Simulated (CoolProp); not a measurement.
The fluid at 293.15 K and 0.861 MPa flows at 9.1 m/s in a round tube of 6 mm bore and 15 µm roughness, fully developed (64/Re and Nu = 3.66 if laminar; Colebrook and Gnielinski if turbulent). The same conditions are run with several fluids, on thermodynamics alone (safety and materials aside).

Model: reference Helmholtz-energy equation of state of each fluid (sulfur hexafluoride: Guder 2009; C2F6 (R116): Lemmon 2006; CHF3 (R23): Penoncello 2003; CH2F2 (R32): Tillner-Roth 1997; ethane: Bücker 2006), in CoolProp.

```json
[
 {"fluid": "sulfur hexafluoride", "Reynolds number": "208000", "Darcy friction factor": "0.0256", "pressure drop (Pa/m)": "10300", "heat-transfer coefficient (W/(m² K))": "1310", "mass flow (kg/h)": "53.7"},
 {"fluid": "C2F6 (R116)", "Reynolds number": "213000", "Darcy friction factor": "0.0256", "pressure drop (Pa/m)": "9590", "heat-transfer coefficient (W/(m² K))": "1450", "mass flow (kg/h)": "50.3"},
 {"fluid": "CHF3 (R23)", "Reynolds number": "98700", "Darcy friction factor": "0.0264", "pressure drop (Pa/m)": "4850", "heat-transfer coefficient (W/(m² K))": "700", "mass flow (kg/h)": "24.7"},
 {"fluid": "CH2F2 (R32)", "Reynolds number": "86400", "Darcy friction factor": "0.0266", "pressure drop (Pa/m)": "3830", "heat-transfer coefficient (W/(m² K))": "679", "mass flow (kg/h)": "19.4"},
 {"fluid": "ethane", "Reynolds number": "66400", "Darcy friction factor": "0.0270", "pressure drop (Pa/m)": "2130", "heat-transfer coefficient (W/(m² K))": "705", "mass flow (kg/h)": "10.6"}
]
```

Transport values come from each fluid's own correlations; those of C2F6 (R116), CH2F2 (R32) are estimates that may be off by 10 % or more.
